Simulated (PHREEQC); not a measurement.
Consider water at 25 °C with 4.2 mmol/kgw Pb(NO3)2, 51 mmol/kgw MgSO4 and 0.092 mmol/kgw HCl. Closed to the air; pH follows from the charge balance.

The numbers come from PHREEQC with the ion-association model, wateq4f.dat.

### Question
Give the saturation index SI = log(IAP/K) of Larnakite (PbO:PbSO4), Anglesite (PbSO4), Pb(OH)2 (Pb(OH)2), Epsomite (MgSO4:7H2O), before anything precipitates. Which could form?

### Answer
Larnakite +0.43; Anglesite +2.44; Pb(OH)2 -2.64; Epsomite -1.87. Supersaturated: Larnakite, Anglesite. (pH 4.41.)
